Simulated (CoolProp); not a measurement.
The fluid at 295.6 K and 2.24 MPa (stagnation) flows isentropically through a choked orifice. The same conditions are run with several fluids, on thermodynamics alone (safety and materials aside).

Model: reference Helmholtz-energy equation of state of each fluid (CHF3 (R23): Penoncello 2003; ethane: Bücker 2006; fluorine: de Reuck 1990; CF4 (R14): Platzer 1990; nitrogen: Span 2000), in CoolProp. The equations of Platzer and Polt are older, rougher fits.

| fluid | throat to inlet pressure ratio | mass flux (kg/(m² s)) | throat temperature (K) |
|---|---|---|---|
| CHF3 (R23) | 0.574 | 8520 | 265.2 |
| ethane | 0.577 | … | 265.0 |
| fluorine | 0.531 | … | 248.5 |
| CF4 (R14) | 0.575 | 8930 | 270.7 |
| nitrogen | 0.525 | 5220 | … |

Q: Fill in the missing entries.

A: 
- ethane, mass flux (kg/(m² s)): 5540
- fluorine, mass flux (kg/(m² s)): 6040
- nitrogen, throat temperature (K): 245.3
